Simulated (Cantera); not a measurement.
A perfectly stirred reactor is fed with 5.73 % C2H4, 19.8 % O2, 74.5 % N2, at 1.01 bar; it is adiabatic with a 525 K inlet, and is followed from long to short residence time, starting on the burning branch (τ in s: 0.024, 0.0091, 0.0035, 0.0013, 0.0005, 0.00019, 7.2e-05, 2.7e-05, 1e-05).

Computed with Cantera and GRI-Mech 3.0 (53 species, 325 reactions). GRI-Mech 3.0 was tuned for natural gas; its chemistry of ethylene as a main component is partial and can be far from experiment.

x: mole fraction; the columns are a selection and need not sum to one.

```json
[
 {"τ (s)": "0.024", "T (K)": "2343", "x C2H4": "2.73e-6", "x O2": "0.0302", "x CH2O": "3.58e-7", "x CH2": "1.74e-7", "x N2O": "[?]", "x HO2": "2.40e-6"},
 {"τ (s)": "0.0091", "T (K)": "2306", "x C2H4": "5.97e-6", "x O2": "0.0322", "x CH2O": "7.84e-7", "x CH2": "3.87e-7", "x N2O": "[?]", "x HO2": "2.59e-6"},
 {"τ (s)": "0.0035", "T (K)": "2244", "x C2H4": "1.21e-5", "x O2": "0.0349", "x CH2O": "1.57e-6", "x CH2": "7.70e-7", "x N2O": "[?]", "x HO2": "3.21e-6"},
 {"τ (s)": "0.0013", "T (K)": "2160", "x C2H4": "2.50e-5", "x O2": "0.0381", "x CH2O": "3.20e-6", "x CH2": "1.47e-6", "x N2O": "[?]", "x HO2": "4.68e-6"},
 {"τ (s)": "0.00050", "T (K)": "2067", "x C2H4": "5.35e-5", "x O2": "0.0413", "x CH2O": "6.63e-6", "x CH2": "2.76e-6", "x N2O": "[?]", "x HO2": "7.16e-6"},
 {"τ (s)": "0.00019", "T (K)": "1971", "x C2H4": "0.000127", "x O2": "0.0453", "x CH2O": "1.51e-5", "x CH2": "5.48e-6", "x N2O": "[?]", "x HO2": "1.12e-5"},
 {"τ (s)": "7.2e-5", "T (K)": "1869", "x C2H4": "0.000364", "x O2": "0.0520", "x CH2O": "4.06e-5", "x CH2": "1.23e-5", "x N2O": "[?]", "x HO2": "2.03e-5"},
 {"τ (s)": "2.7e-5", "T (K)": "1678", "x C2H4": "0.00233", "x O2": "0.0749", "x CH2O": "0.000210", "x CH2": "3.83e-5", "x N2O": "[?]", "x HO2": "9.37e-5"},
 {"τ (s)": "1.0e-5", "T (K)": "525", "x C2H4": "0.0573", "x O2": "0.198", "x CH2O": "<1e-12", "x CH2": "<1e-12", "x N2O": "<1e-12", "x HO2": "<1e-12"}
]
```

Some entries are withheld; supply them.


- 0.024, x N2O: 3.54e-7
- 0.0091, x N2O: 3.09e-7
- 0.0035, x N2O: 2.58e-7
- 0.0013, x N2O: 2.15e-7
- 0.00050, x N2O: 1.85e-7
- 0.00019, x N2O: 1.64e-7
- 7.2e-5, x N2O: 1.44e-7
- 2.7e-5, x N2O: 8.04e-8
